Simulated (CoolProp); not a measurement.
CF3OCH3 (HFE-143m) at 298.15 K and 0.447 MPa is compressed adiabatically to 3.06 MPa with isentropic efficiency 0.9. Each further row changes one setting.

Computed with CoolProp (reference Helmholtz-energy equation of state, Akasaka 2012).

```
case             work (kJ/kg)  final temperature (K)  final density (kg/m³)
---------------  ------------  ---------------------  ---------------------
as stated                45.1                    [?]                    160
efficiency 1             40.6                  379.1                    [?]
efficiency 0.65          62.4                    [?]                    142
```

Problem. Complete the blanks.

Solution. 
- as stated, final temperature (K): 381.5
- efficiency 1, final density (kg/m³): 165
- efficiency 0.65, final temperature (K): 392.0
